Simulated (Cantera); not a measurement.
Feed: 1 mol CF₄, 1.5 mol H₂, equilibrated at 750 Torr.

Cantera equilibrium calculation (NASA polynomials, part measured and part estimated; ideal gas, pure solids and liquids). Candidate condensed phases: C, C₆H₆, C₇H₈, C₈H₁₈; 95 gas species. Kinetics and transport are ignored. All values below are at 2875 °C.

Base state: HF 0.785, F 0.134, CF₂ 0.0543, CF 0.0208, H 0.00278, C₃ 0.00140, CF₃ 0.000549, C 0.000194 (mole fractions); condensed: C(graphite).

What changes in the equilibrium state with this change: H₂ from 1.5 to 1.9 mol?


```csv
species,before,after
HF,0.785,0.929
F,0.134,0.0445
H,0.00278,0.00991
CF₂,0.0543,0.00596
CF,0.0208,0.00689
CF₄,0.000161,1.95e-6
CF₃,0.000549,2.00e-5
H₂,0.000130,0.00165
C₂H₂ (acetylene),1.22e-5,0.000155
C₂F₂,4.55e-5,4.99e-6
"C(graphite), mol",0.692,0.925
```
